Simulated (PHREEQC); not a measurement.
PHREEQC input (ion-association model, wateq4f.dat):

```
SOLUTION 1
  temp 75
  units mmol/kgw
  pH 7 charge
  S(-2) 7.1
  Na 0.56
END
```

Output (species under 1e-08 mol/kgw left out):

```
Initial solution 1.

-----------------------------Solution composition------------------------------

	Elements           Molality       Moles

	Na                5.600e-04   5.600e-04
	S(-2)             7.100e-03   7.100e-03

----------------------------Description of solution----------------------------

                                       pH  =   5.478      Charge balance
                                       pe  =   4.000
                        Activity of water  =   1.000
                 Ionic strength (mol/kgw)  =   5.634e-04
                       Mass of water (kg)  =   1.000e+00
                 Total alkalinity (eq/kg)  =   5.600e-04
                       Temperature (°C)  =  75.00
                  Electrical balance (eq)  =  -1.533e-12
 Percent error, 100*(Cat-|An|)/(Cat+|An|)  =  -0.00
                               Iterations  =   6
                                  Total H  = 1.110261e+02
                                  Total O  = 5.550622e+01

----------------------------Distribution of species----------------------------

                                               Log       Log       Log    mole V
   Species          Molality    Activity  Molality  Activity     Gamma  cm³/mol

   H+              3.427e-06   3.330e-06    -5.465    -5.478    -0.012      0.00
   OH-             6.038e-08   5.859e-08    -7.219    -7.232    -0.013     (0)
   H2O             5.551e+01   9.999e-01     1.744    -0.000     0.000     18.48
Na            5.600e-04
   Na+             5.600e-04   5.436e-04    -3.252    -3.265    -0.013     (0)
S(-2)         7.100e-03
   H2S             6.537e-03   6.537e-03    -2.185    -2.185     0.000     (0)
   HS-             5.634e-04   5.467e-04    -3.249    -3.262    -0.013     (0)

------------------------------Saturation indices-------------------------------

  Phase               SI** log IAP   log K(348 K,   1 atm)

  H2(g)           -18.96    -22.29   -3.34  H2
  H2O(g)           -0.40     -0.00    0.40  H2O
  H2S(g)           -0.71     -2.18   -1.48  H2S
  O2(g)           -30.88    -33.98   -3.10  O2
  Sulfur           12.77     -1.43  -14.19  S

**For a gas, SI = log10(fugacity). Fugacity = pressure * phi / 1 atm.
  For ideal gases, phi = 1.
```

Precipitation was switched off in this run. Species that the database lacks are ignored. Constants without temperature data keep their 25 °C values here. The polysulfide entries of wateq4f.dat were taken out for this run. Rows of some solids may be left out of the saturation table. The pe isn't typed and stays at its default of 4, so the indices of metals, sulfur and redox gases mean little. Solids whose constants lack an enthalpy keep their 25 °C log K in the table.
